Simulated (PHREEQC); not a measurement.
Arsenic or selenium liquor

Consider water at 25 °C with 0.0007 mol/kgw NaAsO2 and 0.0023 mol/kgw NaOH. Closed to the air; pH follows from the charge balance.

All values are PHREEQC results (ion-association model, wateq4f.dat), not measurements.

Precipitation was switched off in this run.

Estimate the pH, ionic strength.

pH 11.34; ionic strength 0.00300 mol/kgw.
